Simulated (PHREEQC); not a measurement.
Part of a PHREEQC output (Pitzer model, pitzer.dat) (species under 1e-09 mol/kgw left out):

```
Initial solution 1.

-----------------------------Solution composition------------------------------

	Elements           Molality       Moles

	C(4)              2.700e-03   2.700e-03
	Cl                4.800e-03   4.800e-03
	Mg                2.400e-03   2.400e-03

----------------------------Description of solution----------------------------

                                       pH  =   4.445      Charge balance
                                       pe  =   4.000
    Specific Conductance (µS/cm,  30°C)  = 650
                        Density (g/cm³)  =   0.99586
                               Volume (L)  =   1.00450
                        Activity of water  =   1.000
                 Ionic strength (mol/kgw)  =   7.239e-03
                       Mass of water (kg)  =   1.000e+00
                 Total alkalinity (eq/kg)  =   1.957e-15
                       Total CO2 (mol/kg)  =   2.700e-03
                       Temperature (°C)  =  30.00
                  Electrical balance (eq)  =   3.135e-12
 Percent error, 100*(Cat-|An|)/(Cat+|An|)  =   0.00
                               Iterations  =  12
                         Gamma iterations  =   3
                      Osmotic coefficient  =   0.95990
                         Density of water  =   0.99564
                                  Total H  = 1.110125e+02
                                  Total O  = 5.551166e+01

----------------------------Distribution of species----------------------------

                                                    MacInnes  MacInnes
                                MacInnes       Log       Log       Log    mole V
   Species          Molality    Activity  Molality  Activity     Gamma  cm³/mol

   H+              3.927e-05   3.588e-05    -4.406    -4.445    -0.039      0.00
   H2O             5.551e+01   9.998e-01     1.744    -0.000     0.000     18.09
C(4)          2.700e-03
   CO2             2.661e-03   2.663e-03    -2.575    -2.575     0.000     34.68
   HCO3-           3.927e-05   3.570e-05    -4.406    -4.447    -0.041     25.14
Cl            4.800e-03
   Cl-             4.800e-03   4.383e-03    -2.319    -2.358    -0.039     18.24
Mg            2.400e-03
   Mg+2            2.400e-03   1.692e-03    -2.620    -2.772    -0.152    -21.83

------------------------------Saturation indices-------------------------------

  Phase               SI** log IAP   log K(303 K,   1 atm)

  Bischofite      -12.02     -7.49    4.53  MgCl2:6H2O
  Brucite         -10.73    -21.55  -10.82  Mg(OH)2
  CO2(g)           -1.05     -2.57   -1.52  CO2
  H2O(g)           -1.38     -0.00    1.38  H2O
  Magnesite        -5.22    -13.07   -7.85  MgCO3
  MgCl2_2H2O      -21.64     -7.49   14.15  MgCl2:2H2O
  MgCl2_4H2O      -14.37     -7.49    6.88  MgCl2:4H2O

**For a gas, SI = log10(fugacity). Fugacity = pressure * phi / 1 atm.
  For ideal gases, phi = 1.
```

### Question
What share of the C does its main species hold, and what mean charge does dissolved C carry?

### Answer
CO2 holds 99 % of the C; over all its species the charge per C is -0.01.

Precipitation was switched off in this run. Species that the database lacks are ignored. Rows of some solids may be left out of the saturation table. The pe isn't typed and stays at its default of 4, so the indices of metals, sulfur and redox gases mean little.
